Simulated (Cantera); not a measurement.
A perfectly stirred reactor is fed with C2H6 : O2 : N2 = 1 : 6.36 : 23.9 (molar parts), equivalence ratio 0.55, at 5.00 bar; it is adiabatic with a 625 K inlet, and is followed from long to short residence time, starting on the burning branch (τ in s: 0.4, 0.19, 0.09, 0.043, 0.021, 0.0098, 0.0047, 0.0022, 0.0011, 0.00051, 0.00024, 0.00011, 5.5e-05).

Model: GRI-Mech 3.0 (53 species, 325 reactions), integrated in Cantera.

### Question
Predict: blow-out, bracketed by the residence times tried; x(C2H6) at τ = 0.400 s; x(O2) at τ = 0.400 s; x(NO) at τ = 0.400 s; x(CO) at τ = 0.400 s; x(H2) at τ = 0.400 s; x(C2H6) at τ = 4.70 ms; x(O2) at τ = 4.70 ms; x(NO) at τ = 4.70 ms; x(CO) at τ = 4.70 ms; x(H2) at τ = 4.70 ms.

### Answer
```json
{
 "blow_out_bracketed_by_the_residence_times_tried": "burning at 0.110 ms, out at 55.0 µs",
 "x(C2H6) at τ = 0.400 s": "1.23e-7",
 "x(O2) at τ = 0.400 s": "0.0899",
 "x(NO) at τ = 0.400 s": "0.000122",
 "x(CO) at τ = 0.400 s": "6.03e-5",
 "x(H2) at τ = 0.400 s": "1.61e-5",
 "x(C2H6) at τ = 4.70 ms": "4.66e-6",
 "x(O2) at τ = 4.70 ms": "0.0901",
 "x(NO) at τ = 4.70 ms": "1.83e-5",
 "x(CO) at τ = 4.70 ms": "0.000900",
 "x(H2) at τ = 4.70 ms": "0.000119"
}
```
